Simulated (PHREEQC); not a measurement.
Part of a PHREEQC output (ion-association model, wateq4f.dat) (species under 1e-09 mol/kgw left out):

```
Initial solution 1.

-----------------------------Solution composition------------------------------

	Elements           Molality       Moles

	K                 5.000e-03   5.000e-03
	Si                2.500e-03   2.500e-03
	Tma               1.200e-02   1.200e-02

----------------------------Description of solution----------------------------

                                       pH  =  11.222      Charge balance
                                       pe  =   4.000
                        Activity of water  =   0.999
                 Ionic strength (mol/kgw)  =   1.720e-02
                       Mass of water (kg)  =   1.000e+00
                 Total alkalinity (eq/kg)  =   1.700e-02
                       Temperature (°C)  =  56.00
                  Electrical balance (eq)  =  -7.843e-15
 Percent error, 100*(Cat-|An|)/(Cat+|An|)  =  -0.00
                               Iterations  =   9
                                  Total H  = 1.110341e+02
                                  Total O  = 5.553055e+01

----------------------------Distribution of species----------------------------

                                               Log       Log       Log    mole V
   Species          Molality    Activity  Molality  Activity     Gamma  cm³/mol

   OH-             1.433e-02   1.244e-02    -1.844    -1.905    -0.062     (0)
   H2O             5.551e+01   9.994e-01     1.744    -0.000     0.000     18.29
K             5.000e-03
   K+              5.000e-03   4.342e-03    -2.301    -2.362    -0.061     (0)
Si            2.500e-03
   H3SiO4-         2.264e-03   1.970e-03    -2.645    -2.706    -0.060     (0)
   H2SiO4-2        2.034e-04   1.198e-04    -3.692    -3.921    -0.230     (0)
   H4SiO4          3.279e-05   3.292e-05    -4.484    -4.483     0.002     (0)
Tma           1.200e-02
   Tma+            1.200e-02   1.044e-02    -1.921    -1.981    -0.060     (0)

------------------------------Saturation indices-------------------------------

  Phase               SI** log IAP   log K(329 K,   1 atm)

  Chalcedony       -1.26     -4.48   -3.23  SiO2
  Cristobalite     -1.27     -4.48   -3.21  SiO2
  H2(g)           -30.44    -33.71   -3.27  H2
  H2O(g)           -0.78     -0.00    0.78  H2O
  O2(g)           -12.84    -15.89   -3.05  O2
  Quartz           -0.92     -4.48   -3.57  SiO2
  Silicagel        -1.77     -4.48   -2.71  SiO2
  SiO2(a)          -2.00     -4.48   -2.48  SiO2

**For a gas, SI = log10(fugacity). Fugacity = pressure * phi / 1 atm.
  For ideal gases, phi = 1.
```

**Question.** What share of the Si does its main species hold, and what mean charge does dissolved Si carry?

**Answer.** H3SiO4- holds 91 % of the Si; over all its species the charge per Si is -1.07.

No solid was allowed to form. Complexes and solids missing from the database can't appear. (CH3)4N+ isn't in the database: it is added as a free cation with an ion size of 4 Å. Constants without temperature data keep their 25 °C values here. Rows of some solids may be left out of the saturation table. The pe isn't typed and stays at its default of 4, so the indices of metals, sulfur and redox gases mean little. Solids whose constants lack an enthalpy keep their 25 °C log K in the table.
